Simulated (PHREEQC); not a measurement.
PHREEQC input (ion-association model, wateq4f.dat):

```
SOLUTION 1
  temp 20
  units mmol/kgw
  pH 7 charge
  S(6) 16.43
  Ni 17.9
  Cl 3.8
END
```

Output (species under 1e-08 mol/kgw left out):

```
Initial solution 1.

-----------------------------Solution composition------------------------------

	Elements           Molality       Moles

	Cl                3.800e-03   3.800e-03
	Ni                1.790e-02   1.790e-02
	S(6)              1.643e-02   1.643e-02

----------------------------Description of solution----------------------------

                                       pH  =   3.297      Charge balance
                                       pe  =   4.000
                        Activity of water  =   0.999
                 Ionic strength (mol/kgw)  =   4.890e-02
                       Mass of water (kg)  =   1.000e+00
                 Total alkalinity (eq/kg)  =  -8.600e-04
                       Temperature (°C)  =  20.00
                  Electrical balance (eq)  =   4.240e-12
 Percent error, 100*(Cat-|An|)/(Cat+|An|)  =   0.00
                               Iterations  =   7
                                  Total H  = 1.110133e+02
                                  Total O  = 5.557194e+01

----------------------------Distribution of species----------------------------

                                               Log       Log       Log    mole V
   Species          Molality    Activity  Molality  Activity     Gamma  cm³/mol

   H+              5.898e-04   5.047e-04    -3.229    -3.297    -0.068      0.00
   H2O             5.551e+01   9.994e-01     1.744    -0.000     0.000     18.05
Cl            3.800e-03
   Cl-             3.745e-03   3.055e-03    -2.426    -2.515    -0.088     (0)
   NiCl+           5.357e-05   4.414e-05    -4.271    -4.355    -0.084     (0)
   NiCl2           4.841e-07   4.896e-07    -6.315    -6.310     0.005     (0)
Ni            1.790e-02
   Ni+2            1.249e-02   5.751e-03    -1.904    -2.240    -0.337     (0)
   NiSO4           5.356e-03   5.417e-03    -2.271    -2.266     0.005     (0)
   NiCl+           5.357e-05   4.414e-05    -4.271    -4.355    -0.084     (0)
   Ni(SO4)2-2      3.329e-06   1.534e-06    -5.478    -5.814    -0.337     (0)
   NiCl2           4.841e-07   4.896e-07    -6.315    -6.310     0.005     (0)
S(6)          1.643e-02
   SO4-2           1.080e-02   5.046e-03    -1.967    -2.297    -0.330     (0)
   NiSO4           5.356e-03   5.417e-03    -2.271    -2.266     0.005     (0)
   HSO4-           2.702e-04   2.225e-04    -3.568    -3.653    -0.084     (0)
   Ni(SO4)2-2      3.329e-06   1.534e-06    -5.478    -5.814    -0.337     (0)

------------------------------Saturation indices-------------------------------

  Phase               SI** log IAP   log K(293 K,   1 atm)

  Bunsenite        -8.40      4.35   12.75  NiO
  H2(g)           -14.59    -17.72   -3.13  H2
  H2O(g)           -1.64     -0.00    1.64  H2O
  Morenosite       -2.14     -4.54   -2.40  NiSO4:7H2O
  Ni(OH)2          -6.07      4.35   10.42  Ni(OH)2
  Ni4(OH)6SO4     -23.48      8.52   32.00  Ni4(OH)6SO4
  O2(g)           -55.72    -58.58   -2.85  O2
  Retgersite       -2.48     -4.54   -2.05  NiSO4:6H2O

**For a gas, SI = log10(fugacity). Fugacity = pressure * phi / 1 atm.
  For ideal gases, phi = 1.
```

Precipitation was switched off in this run. Rows of some solids may be left out of the saturation table. The pe isn't typed and stays at its default of 4, so the indices of metals, sulfur and redox gases mean little.
